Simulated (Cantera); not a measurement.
What does this Cantera script print?

```python
import numpy as np
import cantera as ct

gas_names = """
    H H2S
""".split()
cond_names = """
    S(cr1) S(cr2) S(L) K(cr) K(L) K2S(1) K2S(2) K2S(3) K2S(L)
""".split()


# ... load() reads the species with a 1 bar reference pressure and builds the phases ...
species = {s.name: s for s in load("nasa_gas.yaml", gas_names) + load("nasa_condensed.yaml", cond_names)}
# Each term lists the table entries of one substance; the one whose range holds T is used.
reactions = {
    'S + 2 K = K2S':
        [(-1, ['S(cr1)', 'S(cr2)', 'S(L)']), (-2, ['K(cr)', 'K(L)']), (1, ['K2S(1)', 'K2S(2)', 'K2S(3)', 'K2S(L)'])],
    'K2S + 2 H(g) = 2 K + H2S(g)':
        [(-1, ['K2S(1)', 'K2S(2)', 'K2S(3)', 'K2S(L)']), (-2, ['H']), (2, ['K(cr)', 'K(L)']), (1, ['H2S'])],
}


def pick(names, T):
    return next(species[n] for n in names if species[n].thermo.min_temp <= T <= species[n].thermo.max_temp)


results = []
for label, terms in reactions.items():
    print(label)
    print("     T/K   dH/kJ  dS/(J/K)   dG/kJ   log10 K")
    for T in [723, 798, 873, 948, 1023]:
        used = [(nu, pick(names, T)) for nu, names in terms]
        dH = sum(nu * s.thermo.h(T) for nu, s in used) / 1e6
        dS = sum(nu * s.thermo.s(T) for nu, s in used) / 1e3
        dG = dH - T * dS / 1e3
        logK = -dG * 1e6 / (ct.gas_constant * T * np.log(10))
        results.append((label, T, dH, dS, dG, logK, [s.name for _, s in used]))
        print(f"{T:8g} {dH:8.1f} {dS:8.1f} {dG:8.1f} {logK:8.2f}")
```

Output:

```
S + 2 K = K2S
     T/K   dH/kJ  dS/(J/K)   dG/kJ   log10 K
     723   -389.7    -79.0   -332.5    24.02
     798   -390.1    -79.6   -326.6    21.38
     873   -390.1    -79.6   -320.6    19.18
     948   -389.1    -78.5   -314.7    17.34
    1023   -385.1    -74.5   -308.9    15.77
K2S + 2 H(g) = 2 K + H2S(g)
     T/K   dH/kJ  dS/(J/K)   dG/kJ   log10 K
     723    -85.0    -15.4    -73.9     5.34
     798    -86.8    -17.8    -72.6     4.75
     873    -89.1    -20.5    -71.2     4.26
     948    -92.5    -24.3    -69.5     3.83
    1023    -98.6    -30.4    -67.5     3.45
```

Standard-state values (1 bar) from the NASA 1993 polynomials, evaluated with Cantera. Condensed species are held in their standard states even where they would react or evaporate.
